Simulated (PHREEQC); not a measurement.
## Acid mine or pickling water: speciation

Model water analysis in mg/L, 25 °C, pH 3.46, pe 10:

```
constituent               mg/L
-----------------------  -----
Na                         178
K                          534
Ca                         965
Mg                        63.8
Cl                         431
S(6) as SO4               3860
Al                         193
Ni                        7.39
O(0) (dissolved oxygen)  0.527
Sr                        1.95
```

Valence states are taken as typed.

The numbers come from PHREEQC with the ion-association model, wateq4f.dat.

Each row changes one thing in this solution. Precipitation was switched off in this run.

```csv
case,ionic strength (mol/kgw),SO4-2 (mol/kgw),Ca+2 (mol/kgw),Mg+2 (mol/kgw),Al+3 (mol/kgw),HSO4- (mol/kgw),SI of Gypsum (CaSO4:2H2O),SI of Celestite (SrSO4)
as made,0.100,0.0212,0.0151,0.00152,0.000882,0.000343,+0.25,-0.73
Ni from 7.39 to 22.2 mg/L,0.101,0.0212,0.0151,0.00152,[?],[?],+0.25,-0.73
temperature from 25 to 75 °C at the same typed pH,0.0922,0.0187,0.0143,[?],[?],[?],+0.25,-0.62
```

Q: Complete the blanks.

A: 
- Ni from 7.39 to 22.2 mg/L, Al+3 (mol/kgw): 0.000886
- Ni from 7.39 to 22.2 mg/L, HSO4- (mol/kgw): 0.000342
- temperature from 25 to 75 °C at the same typed pH, Mg+2 (mol/kgw): 0.000974
- temperature from 25 to 75 °C at the same typed pH, Al+3 (mol/kgw): 0.000681
- temperature from 25 to 75 °C at the same typed pH, HSO4- (mol/kgw): 0.00102

Species that the database lacks are ignored. Some of these states are supersaturated (in Gypsum, Boehmite (slow to form), for instance). At this temperature some constants are extrapolated from 25 °C, and those without enthalpy data are left unchanged.
